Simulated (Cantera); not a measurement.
A perfectly stirred reactor is fed with C₂H₄ : O₂ : N₂ = 0.018 : 0.024 : 1 (molar parts), at 5.00 bar; it is held at 1400 K, and followed from long to short residence time.

Cantera simulation using GRI-Mech 3.0 (53 species, 325 reactions); the numbers are that mechanism's predictions, not measurements. GRI-Mech 3.0 was tuned for natural gas; its chemistry of ethylene as a main component is partial and can be far from experiment. The temperature is held fixed by assumption; the heat of reaction is taken as removed at once.

What does this change do: C2H4 0.018 to 0.0036 parts?


```
quantity                   before    after
-----------------------  --------  -------
x(C₂H₄) at τ = 17.0 s    0.000215  1.89e-7
x(O₂) at τ = 17.0 s       6.99e-5   0.0128
x(HO₂) at τ = 17.0 s      8.05e-9  4.70e-8
x(CH₂CO) at τ = 17.0 s    5.52e-6  7.19e-8
x(CH₃) at τ = 17.0 s      1.86e-6  1.80e-9
x(C₂H₄) at τ = 0.210 s   0.000592  3.03e-6
x(O₂) at τ = 0.210 s     0.000637   0.0129
x(HO₂) at τ = 0.210 s     2.98e-7  8.94e-7
x(CH₂CO) at τ = 0.210 s   6.46e-5  1.49e-6
x(CH₃) at τ = 0.210 s     9.77e-6  8.76e-8
```

What does this change do: O2 0.024 to 0.085 parts?


```json
[
 {"quantity": "x(C₂H₄) at τ = 17.0 s", "before": "0.000215", "after": "4.34e-7"},
 {"quantity": "x(O₂) at τ = 17.0 s", "before": "6.99e-5", "after": "0.0281"},
 {"quantity": "x(HO₂) at τ = 17.0 s", "before": "8.05e-9", "after": "1.05e-7"},
 {"quantity": "x(CH₂CO) at τ = 17.0 s", "before": "5.52e-6", "after": "1.85e-7"},
 {"quantity": "x(CH₃) at τ = 17.0 s", "before": "1.86e-6", "after": "2.29e-9"},
 {"quantity": "x(C₂H₄) at τ = 0.210 s", "before": "0.000592", "after": "8.05e-6"},
 {"quantity": "x(O₂) at τ = 0.210 s", "before": "0.000637", "after": "0.0282"},
 {"quantity": "x(HO₂) at τ = 0.210 s", "before": "2.98e-7", "after": "2.05e-6"},
 {"quantity": "x(CH₂CO) at τ = 0.210 s", "before": "6.46e-5", "after": "3.85e-6"},
 {"quantity": "x(CH₃) at τ = 0.210 s", "before": "9.77e-6", "after": "1.50e-7"}
]
```
